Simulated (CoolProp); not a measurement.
A simple Rankine cycle with diethyl ether: condensing at 313.15 K, boiler at 1.72 MPa, turbine inlet 426.2 K, turbine efficiency 0.85, pump efficiency 0.8, no recuperator. Each further row changes one setting.

The numbers come from the reference Helmholtz-energy equation of state, Thol 2014 in CoolProp.

```json
[
 {"case": "as stated", "thermal efficiency (%)": "15.9", "net work (kJ/kg)": "82.1", "heat in (kJ/kg)": "516", "turbine exit temperature (K)": "357.5", "volume ratio over the turbine": "16.1"},
 {"case": "turbine inlet 446.2 K", "thermal efficiency (%)": "15.8", "net work (kJ/kg)": "89.7", "heat in (kJ/kg)": "567", "turbine exit temperature (K)": "380.6", "volume ratio over the turbine": "15.1"},
 {"case": "condensing temperature 305.15 K", "thermal efficiency (%)": "17.0", "net work (kJ/kg)": "91.1", "heat in (kJ/kg)": "535", "turbine exit temperature (K)": "352.0", "volume ratio over the turbine": "21.2"},
 {"case": "boiler pressure 1.2 MPa", "thermal efficiency (%)": "14.2", "net work (kJ/kg)": "76.5", "heat in (kJ/kg)": "538", "turbine exit temperature (K)": "371.9", "volume ratio over the turbine": "10.1"},
 {"case": "turbine efficiency 0.75", "thermal efficiency (%)": "14.0", "net work (kJ/kg)": "72.1", "heat in (kJ/kg)": "516", "turbine exit temperature (K)": "362.8", "volume ratio over the turbine": "16.4"}
]
```
